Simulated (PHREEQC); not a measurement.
PHREEQC input (ion-association model, wateq4f.dat):

```
SOLUTION 1
  temp 37
  units mol/kgw
  pH 7 charge
  S(-2) 0.0033
  N(-3) 0.0033
  C(4) 0.053
  Na 0.05322
  As(3) 0.00022
END
```

Output (species under 1e-10 mol/kgw left out):

```
Initial solution 1.

-----------------------------Solution composition------------------------------

	Elements           Molality       Moles

	As(3)             2.200e-04   2.200e-04
	C(4)              5.300e-02   5.300e-02
	N(-3)             3.300e-03   3.300e-03
	Na                5.322e-02   5.322e-02
	S(-2)             3.300e-03   3.300e-03

----------------------------Description of solution----------------------------

                                       pH  =   8.030      Charge balance
                                       pe  =   4.000
                        Activity of water  =   0.998
                 Ionic strength (mol/kgw)  =   5.535e-02
                       Mass of water (kg)  =   1.000e+00
                 Total alkalinity (eq/kg)  =   5.652e-02
                       Total CO2 (mol/kg)  =   5.300e-02
                       Temperature (°C)  =  37.00
                  Electrical balance (eq)  =   2.235e-10
 Percent error, 100*(Cat-|An|)/(Cat+|An|)  =   0.00
                               Iterations  =   9
                                  Total H  = 1.110800e+02
                                  Total O  = 5.566467e+01

----------------------------Distribution of species----------------------------

                                               Log       Log       Log    mole V
   Species          Molality    Activity  Molality  Activity     Gamma  cm³/mol

   OH-             3.138e-06   2.514e-06    -5.503    -5.600    -0.096     (0)
   H+              1.102e-08   9.333e-09    -7.958    -8.030    -0.072      0.00
   H2O             5.551e+01   9.981e-01     1.744    -0.001     0.000     18.14
As(3)         2.200e-04
   AsS(OH)(HS)-    2.200e-04   1.795e-04    -3.658    -3.746    -0.088     (0)
   H3AsO3          3.620e-09   3.667e-09    -8.441    -8.436     0.006     (0)
   As3S4(HS)2-     9.843e-10   8.032e-10    -9.007    -9.095    -0.088     (0)
   H2AsO3-         5.267e-10   4.275e-10    -9.278    -9.369    -0.091     (0)
C(4)          5.300e-02
   HCO3-           5.027e-02   4.120e-02    -1.299    -1.385    -0.086     (0)
   NaHCO3          9.650e-04   9.774e-04    -3.015    -3.010     0.006     (0)
   CO2             7.668e-04   7.767e-04    -3.115    -3.110     0.006     (0)
   CO3-2           5.635e-04   2.544e-04    -3.249    -3.595    -0.345     (0)
   NaCO3-          4.361e-04   3.575e-04    -3.360    -3.447    -0.086     (0)
N(-3)         3.300e-03
   NH4+            2.968e-03   2.409e-03    -2.528    -2.618    -0.091     (0)
   NH3             3.319e-04   3.319e-04    -3.479    -3.479     0.000     (0)
Na            5.322e-02
   Na+             5.182e-02   4.218e-02    -1.286    -1.375    -0.089     (0)
   NaHCO3          9.650e-04   9.774e-04    -3.015    -3.010     0.006     (0)
   NaCO3-          4.361e-04   3.575e-04    -3.360    -3.447    -0.086     (0)
S(-2)         3.300e-03
   HS-             2.732e-03   2.188e-03    -2.564    -2.660    -0.096     (0)
   AsS(OH)(HS)-    2.200e-04   1.795e-04    -3.658    -3.746    -0.088     (0)
   H2S             1.280e-04   1.296e-04    -3.893    -3.887     0.006     (0)
   S-2             1.407e-07   6.241e-08    -6.852    -7.205    -0.353     (0)
   As3S4(HS)2-     9.843e-10   8.032e-10    -9.007    -9.095    -0.088     (0)

------------------------------Saturation indices-------------------------------

  Phase               SI** log IAP   log K(310 K,   1 atm)

  Arsenolite      -15.69    -16.87   -1.18  As2O3
  As2S3(am)        -5.69    -48.94  -43.24  As2S3
  As_native       -32.77    -44.52  -11.75  As
  Claudetite      -15.72    -16.87   -1.15  As2O3
  CO2(g)           -1.51     -3.11   -1.60  CO2
  H2(g)           -24.06    -27.26   -3.20  H2
  H2O(g)           -1.21     -0.00    1.21  H2O
  H2S(g)           -2.76     -3.89   -1.13  H2S
  Nahcolite        -2.32     -2.76   -0.44  NaHCO3
  Natron           -5.49     -6.35   -0.86  Na2CO3:10H2O
  NH3(g)           -5.02     -3.48    1.54  NH3
  O2(g)           -31.17    -34.14   -2.97  O2
  Orpiment         -4.42    -48.94  -44.52  As2S3
  Realgar         -12.09    -31.15  -19.07  AsS
  Sulfur           15.60      0.80  -14.80  S
  Thermonatrite    -6.39     -6.35    0.05  Na2CO3:H2O
  Trona            -7.80     -9.11   -1.31  NaHCO3:Na2CO3:2H2O

**For a gas, SI = log10(fugacity). Fugacity = pressure * phi / 1 atm.
  For ideal gases, phi = 1.
```

Precipitation was switched off in this run. Constants without temperature data keep their 25 °C values here. The polysulfide entries of wateq4f.dat were taken out for this run. Rows of some solids may be left out of the saturation table. The pe isn't typed and stays at its default of 4, so the indices of metals, sulfur and redox gases mean little. Solids whose constants lack an enthalpy keep their 25 °C log K in the table.
